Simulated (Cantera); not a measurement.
What does this Cantera script print?

```python
import numpy as np
import cantera as ct

gas_names = """

""".split()
cond_names = """
    V(cr) V(L) V2O3(s) V2O3(L) VO(s) VO(L)
""".split()


# ... load() reads the species with a 1 bar reference pressure and builds the phases ...
species = {s.name: s for s in load("nasa_gas.yaml", gas_names) + load("nasa_condensed.yaml", cond_names)}
# Each term lists the table entries of one substance; the one whose range holds T is used.
reactions = {
    'V + V2O3 = 3 VO':
        [(-1, ['V(cr)', 'V(L)']), (-1, ['V2O3(s)', 'V2O3(L)']), (3, ['VO(s)', 'VO(L)'])],
}


def pick(names, T):
    return next(species[n] for n in names if species[n].thermo.min_temp <= T <= species[n].thermo.max_temp)


results = []
for label, terms in reactions.items():
    print(label)
    print("     T/K   dH/kJ  dS/(J/K)   dG/kJ   log10 K")
    for T in [1975, 2025, 2075, 2125, 2175, 2225, 2275, 2325, 2375]:
        used = [(nu, pick(names, T)) for nu, names in terms]
        dH = sum(nu * s.thermo.h(T) for nu, s in used) / 1e6
        dS = sum(nu * s.thermo.s(T) for nu, s in used) / 1e3
        dG = dH - T * dS / 1e3
        logK = -dG * 1e6 / (ct.gas_constant * T * np.log(10))
        results.append((label, T, dH, dS, dG, logK, [s.name for _, s in used]))
        print(f"{T:8g} {dH:8.1f} {dS:8.1f} {dG:8.1f} {logK:8.2f}")
```

It prints:

```
V + V2O3 = 3 VO
     T/K   dH/kJ  dS/(J/K)   dG/kJ   log10 K
    1975    -55.0      9.6    -74.0     1.96
    2025    -54.1     10.1    -74.5     1.92
    2075    109.4     89.3    -75.9     1.91
    2125    108.1     88.7    -80.4     1.98
    2175    106.6     88.0    -84.8     2.04
    2225     82.1     76.8    -88.8     2.09
    2275     80.3     76.0    -92.6     2.13
    2325     78.4     75.2    -96.4     2.17
    2375    -39.9     24.6    -98.4     2.16
```

Standard-state values (1 bar) from the NASA 1993 polynomials, evaluated with Cantera. VO: taken at fixed stoichiometry. Condensed species are held in their standard states even where they would react or evaporate.
